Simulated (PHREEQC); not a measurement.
Synthetic water in mg/L, 6.9 °C, pH 3.91, pe 12.8: Na 69.4; K 53.4; Ca 126; Mg 99.7; Cl 242; S(6) as SO4 624; Sr 39.3; Li 0.0653.

Valence states are taken as typed.

Equilibrium calculation in PHREEQC: ion-association model, phreeqc.dat.

```
quantity                     before    after
-------------------------  --------  -------
ionic strength (mol/kgw)     0.0283    0.102
SO4-2 (mol/kgw)             0.00501   0.0170
Mg+2 (mol/kgw)              0.00337   0.0120
Ca+2 (mol/kgw)              0.00256  0.00910
MgSO4 (mol/kgw)            0.000734  0.00450
CaSO4 (mol/kgw)            0.000591  0.00353
SI of Gypsum (CaSO4:2H2O)     -0.82    -0.03
```

Which change was made?
A) temperature from 6.9 to 75 °C at the same typed pH
B) all concentrations times 4 at the same typed pH
C) Mg from 99.7 to 49.9 mg/L

B, all concentrations times 4 at the same typed pH

Precipitation was switched off in this run. Some of these states are supersaturated (in Celestite, for instance). At this temperature some constants are extrapolated from 25 °C, and those without enthalpy data are left unchanged.
